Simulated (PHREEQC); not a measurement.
Predominance of Ca at 40 °C: total Ca 0.005 mol/kgw, in an inert sodium salt; pH is set by adding NaOH or an inert acid, and the ionic strength runs from 0.031 to 0.78 mol/kgw over the map. No CO2 enters from the air. The second axis is log10 of total F in mol/kgw; Ca is present as Ca, under 0.21 atm of O2. The run lets Fluorite, Portlandite precipitate or redissolve, and no other solid.  Each point names the form that holds most of the Ca.

The numbers come from PHREEQC with the ion-association model, wateq4f.dat.

```
log total F | pH from 4 to 13 in steps of 0.75
    -1 | 2 2 2 2 2 2 2 2 2 2 2 2 2
 -1.33 | 2 2 2 2 2 2 2 2 2 2 2 2 2
 -1.67 | 2 2 2 2 2 2 2 2 2 2 2 2 2
    -2 | 2 2 2 2 2 2 2 2 2 2 2 2 2
 -2.33 | 1 1 1 1 1 1 1 1 1 1 1 1 3
 -2.67 | 1 1 1 1 1 1 1 1 1 1 1 1 3
    -3 | 1 1 1 1 1 1 1 1 1 1 1 1 3
 -3.33 | 1 1 1 1 1 1 1 1 1 1 1 1 3
 -3.67 | 1 1 1 1 1 1 1 1 1 1 1 1 3
    -4 | 1 1 1 1 1 1 1 1 1 1 1 1 3
 -4.33 | 1 1 1 1 1 1 1 1 1 1 1 1 3
 -4.67 | 1 1 1 1 1 1 1 1 1 1 1 1 3
    -5 | 1 1 1 1 1 1 1 1 1 1 1 1 3
```

Key: 1 = Ca+2, 2 = Fluorite (solid), 3 = Portlandite (solid).

Phases and species missing from the database can't appear, and slow reactions may keep a real system off this map. Away from 25 °C the constants follow the database's enthalpies or fits; those with neither stay at their 25 °C values.
